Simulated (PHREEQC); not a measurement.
PHREEQC input (Pitzer model, pitzer.dat):

```
SOLUTION 1
  temp 30
  units mol/kgw
  pH 7 charge
  Br 3.5
  Na 3.5
  B 0.033
  Si 0.0017
END
```

Output (species under 1e-08 mol/kgw left out):

```
Initial solution 1.

-----------------------------Solution composition------------------------------

	Elements           Molality       Moles

	B                 3.300e-02   3.300e-02
	Br                3.500e+00   3.500e+00
	Na                3.500e+00   3.500e+00
	Si                1.700e-03   1.700e-03

----------------------------Description of solution----------------------------

                                       pH  =   4.972      Charge balance
                                       pe  =   4.000
    Specific Conductance (µS/cm,  30°C)  = 210186
                        Density (g/cm³)  =   1.23836
                               Volume (L)  =   1.10011
                        Activity of water  =   0.864
                 Ionic strength (mol/kgw)  =   3.500e+00
                       Mass of water (kg)  =   1.000e+00
                 Total alkalinity (eq/kg)  =   2.535e-14
                       Temperature (°C)  =  30.00
                  Electrical balance (eq)  =  -1.458e-11
 Percent error, 100*(Cat-|An|)/(Cat+|An|)  =  -0.00
                               Iterations  =  15
                         Gamma iterations  =   6
                      Osmotic coefficient  =   1.15459
                         Density of water  =   0.99564
                                  Total H  = 1.111182e+02
                                  Total O  = 5.561202e+01

----------------------------Distribution of species----------------------------

                                                    MacInnes  MacInnes
                                MacInnes       Log       Log       Log    mole V
   Species          Molality    Activity  Molality  Activity     Gamma  cm³/mol

   H+              3.722e-06   1.066e-05    -5.429    -4.972     0.457      0.00
   H2O             5.551e+01   8.639e-01     1.744    -0.064     0.000     18.09
B             3.300e-02
   B(OH)3          3.300e-02   1.673e-02    -1.482    -1.776    -0.295     39.59
   B(OH)4-         3.328e-06   7.822e-07    -5.478    -6.107    -0.629     (0)
   B3O3(OH)4-      2.306e-07   1.746e-08    -6.637    -7.758    -1.121     (0)
Br            3.500e+00
   Br-             3.500e+00   2.349e+00     0.544     0.371    -0.173     26.19
Na            3.500e+00
   Na+             3.500e+00   3.982e+00     0.544     0.600     0.056      0.76
Si            1.700e-03
   H4SiO4          1.700e-03   2.487e-03    -2.770    -2.604     0.165     51.69
   H3SiO4-         1.598e-07   4.071e-08    -6.796    -7.390    -0.594     29.89

------------------------------Saturation indices-------------------------------

  Phase               SI** log IAP   log K(303 K,   1 atm)

  Borax            -8.74      3.72   12.46  Na2(B4O5(OH)4):8H2O
  Boric_acid,s     -1.75     -1.78   -0.03  B(OH)3
  Chalcedony        1.02     -2.48   -3.49  SiO2
  H2O(g)           -1.44     -0.06    1.38  H2O
  NaB5O8:5H2O      -9.08     -3.18    5.89  NaB5O8:5H2O
  NaBO2:4H2O       -5.96      3.61    9.57  NaBO2:4H2O
  Quartz            1.43     -2.48   -3.91  SiO2
  SiO2(a)           0.14     -2.48   -2.62  SiO2

**For a gas, SI = log10(fugacity). Fugacity = pressure * phi / 1 atm.
  For ideal gases, phi = 1.
```

This is a speciation only: nothing precipitates in the calculation. Examples of supersaturated solids here: SiO2(a). Others may be too. In brines, pH and single-ion activities rest on the MacInnes convention. Rows of some solids may be left out of the saturation table. The pe isn't typed and stays at its default of 4, so the indices of metals, sulfur and redox gases mean little.
